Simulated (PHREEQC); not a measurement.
Part of a PHREEQC output (ion-association model, phreeqc.dat) (species under 1e-09 mol/kgw left out):

```
Initial solution 1.

-----------------------------Solution composition------------------------------

	Elements           Molality       Moles

	Cl                2.200e-03   2.200e-03
	Cu(2)             1.100e-03   1.100e-03
	Na                3.200e-03   3.200e-03
	S(6)              3.120e-02   3.120e-02
	Zn                2.100e-02   2.100e-02

----------------------------Description of solution----------------------------

                                       pH  =   2.052      Charge balance
                                       pe  =   4.000
    Specific Conductance (µS/cm,  25°C)  = 6475
                        Density (g/cm³)  =   1.00128
                               Volume (L)  =   1.00333
                        Activity of water  =   0.999
                 Ionic strength (mol/kgw)  =   6.901e-02
                       Mass of water (kg)  =   1.000e+00
                 Total alkalinity (eq/kg)  =  -1.720e-02
                       Temperature (°C)  =  25.00
                  Electrical balance (eq)  =   3.478e-17
 Percent error, 100*(Cat-|An|)/(Cat+|An|)  =   0.00
                               Iterations  =  10
                                  Total H  = 1.110296e+02
                                  Total O  = 5.563102e+01

----------------------------Distribution of species----------------------------

                                               Log       Log       Log    mole V
   Species          Molality    Activity  Molality  Activity     Gamma  cm³/mol

   H+              1.056e-02   8.879e-03    -1.976    -2.052    -0.075      0.00
   H2O             5.551e+01   9.990e-01     1.744    -0.000     0.000     18.07
Cl            2.200e-03
   Cl-             2.167e-03   1.718e-03    -2.664    -2.765    -0.101     18.29
   ZnCl+           3.075e-05   2.445e-05    -4.512    -4.612    -0.100    -13.99
   CuCl+           1.828e-06   1.453e-06    -5.738    -5.838    -0.100      0.88
   ZnCl2           4.329e-08   4.399e-08    -7.364    -7.357     0.007    102.03
   CuCl2           1.320e-09   1.341e-09    -8.879    -8.873     0.007     31.02
Cu(2)         1.100e-03
   Cu+2            7.086e-04   3.142e-04    -3.150    -3.503    -0.353    -26.05
   CuSO4           3.896e-04   3.959e-04    -3.409    -3.402     0.007     13.09
   CuCl+           1.828e-06   1.453e-06    -5.738    -5.838    -0.100      0.88
   CuCl2           1.320e-09   1.341e-09    -8.879    -8.873     0.007     31.02
Na            3.200e-03
   Na+             3.104e-03   2.504e-03    -2.508    -2.601    -0.093     -1.16
   NaSO4-          9.554e-05   7.741e-05    -4.020    -4.111    -0.091     15.81
S(6)          3.120e-02
   SO4-2           1.470e-02   6.170e-03    -1.833    -2.210    -0.377     15.38
   ZnSO4           7.526e-03   7.646e-03    -2.123    -2.117     0.007     21.71
   HSO4-           6.637e-03   5.326e-03    -2.178    -2.274    -0.096     40.49
   Zn(SO4)2-2      9.245e-04   3.834e-04    -3.034    -3.416    -0.382    -11.76
   CuSO4           3.896e-04   3.959e-04    -3.409    -3.402     0.007     13.09
   NaSO4-          9.554e-05   7.741e-05    -4.020    -4.111    -0.091     15.81
Zn            2.100e-02
   Zn+2            1.252e-02   5.287e-03    -1.902    -2.277    -0.374    -24.78
   ZnSO4           7.526e-03   7.646e-03    -2.123    -2.117     0.007     21.71
   Zn(SO4)2-2      9.245e-04   3.834e-04    -3.034    -3.416    -0.382    -11.76
   ZnCl+           3.075e-05   2.445e-05    -4.512    -4.612    -0.100    -13.99
   ZnCl2           4.329e-08   4.399e-08    -7.364    -7.357     0.007    102.03

------------------------------Saturation indices-------------------------------

  Phase               SI** log IAP   log K(298 K,   1 atm)

  H2(g)           -12.15    -15.25   -3.10  H2
  H2O(g)           -1.50     -0.00    1.50  H2O
  Halite           -6.94     -5.37    1.57  NaCl
  O2(g)           -58.98    -61.87   -2.89  O2
  Zn(OH)2(e)       -9.67      1.83   11.50  Zn(OH)2

**For a gas, SI = log10(fugacity). Fugacity = pressure * phi / 1 atm.
  For ideal gases, phi = 1.
```

Question: What share of the Na does its main species hold, and what mean charge does dissolved Na carry?

Answer: Na+ holds 97 % of the Na; over all its species the charge per Na is 0.94.

Precipitation was switched off in this run. Species that the database lacks are ignored. Rows of some solids may be left out of the saturation table. The pe isn't typed and stays at its default of 4, so the indices of metals, sulfur and redox gases mean little. The printed conductance leaves out ions that have no diffusion coefficient in the database.
